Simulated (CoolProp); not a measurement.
The fluid at 293.15 K and 0.194 MPa (stagnation) flows isentropically through a choked orifice. The same conditions are run with several fluids, on thermodynamics alone (safety and materials aside).

Model: reference Helmholtz-energy equation of state of each fluid (CF3OCH3 (HFE-143m): Akasaka 2012; R1132(E): Akasaka 2024; R125: Lemmon 2005; CF4 (R14): Platzer 1990; carbonyl sulfide: Lemmon 2006), in CoolProp. The equations of Platzer and Polt are older, rougher fits.

| fluid | throat to inlet pressure ratio | mass flux (kg/(m² s)) | throat temperature (K) |
|---|---|---|---|
| CF3OCH3 (HFE-143m) | (withheld) | (withheld) | 278.0 |
| R1132(E) | 0.572 | 644 | (withheld) |
| R125 | (withheld) | 864 | 278.8 |
| CF4 (R14) | (withheld) | 750 | 270.6 |
| carbonyl sulfide | (withheld) | (withheld) | 258.9 |

### Question
Fill in the missing entries.

### Answer

- CF3OCH3 (HFE-143m), throat to inlet pressure ratio: 0.588
- CF3OCH3 (HFE-143m), mass flux (kg/(m² s)): 796
- R1132(E), throat temperature (K): 270.2
- R125, throat to inlet pressure ratio: 0.587
- CF4 (R14), throat to inlet pressure ratio: 0.571
- carbonyl sulfide, throat to inlet pressure ratio: 0.552
- carbonyl sulfide, mass flux (kg/(m² s)): 642
